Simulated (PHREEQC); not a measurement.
A PHREEQC input (ion-association model, phreeqc.dat):

```
SOLUTION 1
  temp 20
  units M
  pH 6.37
  pe -0.6
  Na 0.0108
  K 0.0359
  Ca 0.0828
  Mg 0.022
  Cl 0.163
  S(6) 0.094 as SO4
  Alkalinity 0.0397 as HCO3
  Sr 0.00085
END
USE solution 1
EQUILIBRIUM_PHASES 1
  Celestite 0 0
  CO2(g) -2 10
END
```

It stops with these messages:

```
ERROR: Calculations terminating due to input errors.
```

The fault: a unit that the program doesn't know. The line should read `units mg/L` where the input has `units M`. With the mend the run ends at pH 4.91 and ionic strength 2.37e-5 mol/kgw.
